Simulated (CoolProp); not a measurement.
The fluid at 298.15 K and 0.158 MPa is compressed adiabatically to 0.771 MPa with isentropic efficiency 1. The same conditions are run with several fluids, on thermodynamics alone (safety and materials aside).

Computed with CoolProp (reference Helmholtz-energy equation of state of each fluid (R236EA: Rui 2013; sulfur hexafluoride: Guder 2009; R22: Kamei 1995; nitrous oxide: Lemmon 2006; 1-butene: Lemmon 2005)).

```
fluid                work (kJ/kg)  final temperature (K)                       final phase  final density (kg/m³)
-------------------  ------------  ---------------------  --------------------------------  ---------------------
R236EA                       24.4                  342.5  two-phase, vapour fraction 0.958                   52.4
sulfur hexafluoride          27.9                  342.0                               gas                   42.0
R22                          49.3                  375.4                               gas                   22.5
nitrous oxide                 105                  413.3                               gas                   10.0
1-butene                     69.9                  351.4                               gas                   17.1
```
